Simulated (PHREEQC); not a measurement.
PHREEQC input (ion-association model, wateq4f.dat):

```
SOLUTION_SPECIES
  PO4-3 + 3H+ = H3PO4  # constants of phreeqc.dat
    -log_k 21.721
    -delta_h -10.1 kJ
SOLUTION 1
  temp 25
  units mol/kgw
  pH 7 charge
  P 0.0013
  K 0.0026
END
```

Output (species under 1e-08 mol/kgw left out):

```
Initial solution 1.

-----------------------------Solution composition------------------------------

	Elements           Molality       Moles

	K                 2.600e-03   2.600e-03
	P                 1.300e-03   1.300e-03

----------------------------Description of solution----------------------------

                                       pH  =   9.083      Charge balance
                                       pe  =   4.000
                        Activity of water  =   1.000
                 Ionic strength (mol/kgw)  =   3.878e-03
                       Mass of water (kg)  =   1.000e+00
                 Total alkalinity (eq/kg)  =   1.300e-03
                       Temperature (°C)  =  25.00
                  Electrical balance (eq)  =   1.700e-14
 Percent error, 100*(Cat-|An|)/(Cat+|An|)  =   0.00
                               Iterations  =   9
                                  Total H  = 1.110138e+02
                                  Total O  = 5.551143e+01

----------------------------Distribution of species----------------------------

                                               Log       Log       Log    mole V
   Species          Molality    Activity  Molality  Activity     Gamma  cm³/mol

   OH-             1.298e-05   1.212e-05    -4.887    -4.916    -0.030     (0)
   H2O             5.551e+01   9.999e-01     1.744    -0.000     0.000     18.07
K             2.600e-03
   K+              2.595e-03   2.424e-03    -2.586    -2.615    -0.030     (0)
   KHPO4-          4.956e-06   4.640e-06    -5.305    -5.333    -0.029     (0)
P             1.300e-03
   HPO4-2          1.280e-03   9.817e-04    -2.893    -3.008    -0.115     (0)
   H2PO4-          1.395e-05   1.306e-05    -4.855    -4.884    -0.029     (0)
   KHPO4-          4.956e-06   4.640e-06    -5.305    -5.333    -0.029     (0)
   PO4-3           9.736e-07   5.359e-07    -6.012    -6.271    -0.259     (0)

------------------------------Saturation indices-------------------------------

  Phase               SI** log IAP   log K(298 K,   1 atm)

  H2(g)           -26.17    -29.32   -3.15  H2
  H2O(g)           -1.51     -0.00    1.51  H2O
  O2(g)           -30.86    -33.75   -2.89  O2

**For a gas, SI = log10(fugacity). Fugacity = pressure * phi / 1 atm.
  For ideal gases, phi = 1.
```

This is a speciation only: nothing precipitates in the calculation. Species that the database lacks are ignored. H3PO4, which wateq4f.dat lacks, is added to it with the constant of phreeqc.dat. Rows of some solids may be left out of the saturation table. The pe isn't typed and stays at its default of 4, so the indices of metals, sulfur and redox gases mean little.
